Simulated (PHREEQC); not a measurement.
Make-up at 73 °C: 0.039 mol/kgw ZnSO4, 0.04 mol/kgw CuCl2, 0.23 mol/kgw H2SO4 and 0.00015 mol/kgw NaCl. Closed to the air; pH follows from the charge balance.

All values are PHREEQC results (ion-association model, wateq4f.dat), not measurements.

**Question.** Give the saturation index SI = log(IAP/K) of Goslarite (ZnSO4:7H2O), Chalcanthite (CuSO4:5H2O), before anything precipitates. Which could form?

**Answer.** Goslarite -3.14; Chalcanthite -2.25. All of them are undersaturated. (pH 0.79.)

Away from 25 °C the constants follow the database's enthalpies or fits; those with neither stay at their 25 °C values.
